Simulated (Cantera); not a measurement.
Standard-state values (1 bar) from the NASA 1993 polynomials, evaluated with Cantera. Values are per mole of reaction as written; species without (g) are pure solids or liquids, kept so even where they would boil at 1 bar.

2 Cr₂O₃ + 4 CrN = 4 Cr₂N + 3 O₂(g)

```csv
T (K),ΔH° (kJ),ΔS° (J/K),ΔG° (kJ),log10 K
350,[?],[?],[?],[?]
500,2227.1,539.2,1957.5,-204.49
650,[?],[?],[?],[?]
800,2220.2,528.3,1797.6,-117.37
950,[?],[?],[?],[?]
```

Question: Some entries are withheld; supply them.

Answer: 
- 350, ΔH° (kJ): 2233.2
- 350, ΔS° (J/K): 554.3
- 350, ΔG° (kJ): 2039.2
- 350, log10 K: -304.33
- 650, ΔH° (kJ): 2223.3
- 650, ΔS° (J/K): 532.6
- 650, ΔG° (kJ): 1877.1
- 650, log10 K: -150.84
- 950, ΔH° (kJ): 2218.9
- 950, ΔS° (J/K): 526.8
- 950, ΔG° (kJ): 1718.5
- 950, log10 K: -94.49
